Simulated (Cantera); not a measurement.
Source: NASA polynomial tables (part measured, part estimated), evaluated in Cantera. Values are per mole of reaction as written; species without (g) are pure solids or liquids, kept so even where they would boil at 1 bar. TiC, TiO: taken at fixed stoichiometry.

CO(g) + TiO + 2 H(g) = 2 OH(g) + TiC

```csv
T (K),ΔH° (kJ),ΔS° (J/K),ΔG° (kJ),log10 K,condensed phases
1023,(withheld),(withheld),(withheld),(withheld),"TiO(s), TiC(s)"
1173,95.6,-94.4,206.4,-9.19,"TiO(s), TiC(s)"
1323,88.0,-100.5,221.0,-8.72,"TiO(s), TiC(s)"
1473,84.5,-103.0,236.2,-8.38,"TiO(s), TiC(s)"
1623,80.8,-105.4,251.9,-8.11,"TiO(s), TiC(s)"
1773,77.0,-107.6,267.8,-7.89,"TiO(s), TiC(s)"
1923,73.1,-109.7,284.1,-7.72,"TiO(s), TiC(s)"
2073,(withheld),(withheld),(withheld),(withheld),"TiO(l), TiC(s)"
2223,(withheld),(withheld),(withheld),(withheld),"TiO(l), TiC(s)"
2373,24.0,-133.9,341.7,-7.52,"TiO(l), TiC(s)"
2523,22.5,-134.5,361.8,-7.49,"TiO(l), TiC(s)"
```

Question: Some entries are withheld; supply them.

Answer: 
- 1023, ΔH° (kJ): 98.9
- 1023, ΔS° (J/K): -91.4
- 1023, ΔG° (kJ): 192.5
- 1023, log10 K: -9.83
- 2073, ΔH° (kJ): 27.9
- 2073, ΔS° (J/K): -132.1
- 2073, ΔG° (kJ): 301.8
- 2073, log10 K: -7.60
- 2223, ΔH° (kJ): 25.8
- 2223, ΔS° (J/K): -133.1
- 2223, ΔG° (kJ): 321.7
- 2223, log10 K: -7.56
